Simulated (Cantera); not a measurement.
Adiabatic ignition

An adiabatic, constant-volume homogeneous reactor starts with C2H4 : O2 : N2 = 1 : 3.3 : 12.4 (molar parts), at 1650 K and 0.829 atm.

Computed with Cantera and GRI-Mech 3.0 (53 species, 325 reactions). GRI-Mech 3.0 was tuned for natural gas; its chemistry of ethylene as a main component is partial and can be far from experiment.

| t (s) | T (K) | P (bar) | x C2H4 | x O2 | x O | x NO | x HCO |
|---|---|---|---|---|---|---|---|
| 2.00e-6 | 1650 | 0.840 | 0.0599 | 0.198 | 2.41e-8 | <1e-12 | 5.90e-9 |
| 6.93e-6 | 1650 | 0.840 | 0.0598 | 0.198 | 6.88e-7 | <1e-12 | 1.68e-7 |
| 2.40e-5 | 2705 | 1.50 | 1.05e-8 | 0.0597 | 0.0177 | 5.38e-5 | 3.87e-6 |
| 8.33e-5 | 2927 | 1.60 | <1e-12 | 0.0421 | 0.0196 | 0.00237 | 1.10e-7 |
| 0.000289 | 2981 | 1.62 | <1e-12 | 0.0381 | 0.0165 | 0.0108 | 1.08e-7 |
| 0.00100 | 2975 | 1.62 | <1e-12 | 0.0356 | 0.0155 | 0.0175 | 1.08e-7 |
| 0.00347 | 2974 | 1.62 | <1e-12 | 0.0355 | 0.0154 | 0.0178 | 1.08e-7 |
| 0.0120 | 2974 | 1.62 | <1e-12 | 0.0355 | 0.0154 | 0.0178 | 1.08e-7 |
| 0.0416 | 2974 | 1.62 | <1e-12 | 0.0355 | 0.0154 | 0.0178 | 1.08e-7 |
| 0.144 | 2974 | 1.62 | <1e-12 | 0.0355 | 0.0154 | 0.0178 | 1.08e-7 |
| 0.500 | 2974 | 1.62 | <1e-12 | 0.0355 | 0.0154 | 0.0178 | 1.08e-7 |
x: mole fraction; the columns are a selection and need not sum to one.

| Quantity | Result |
|---|---|
| time of steepest temperature rise | 22.7 µs |
| temperature at 0.500 s | 2974 K |
| equilibrium temperature | 2974 K |
| x(C2H4) at 0.500 s | <1e-12 (gas-phase equilibrium <1e-12) |
| x(O2) at 0.500 s | 0.0355 (gas-phase equilibrium 0.0355) |
| x(O) at 0.500 s | 0.0154 (gas-phase equilibrium 0.0154) |
